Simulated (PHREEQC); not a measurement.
A solution holds 16 mmol/kgw NaAsO2 and 32 mmol/kgw ZnSO4, at 25 °C. Closed to the air; pH follows from the charge balance.

Model: ion-association model, wateq4f.dat, run in PHREEQC.

Task: The ionic strength comes out as 0.0772 mol/kgw. What activity coefficients do ZnOH+, Na+, Zn+2, H2AsO3-, Zn(SO4)2-2 get?

Result: ZnOH+ 0.80, Na+ 0.80, Zn+2 0.43, H2AsO3- 0.80, Zn(SO4)2-2 0.40.

This is a speciation only: nothing precipitates in the calculation. Saturation is exceeded, for instance for Zn(OH)2-e, Zn4(OH)6SO4; the values hold only as long as no solid forms. Complexes and solids missing from the database can't appear.
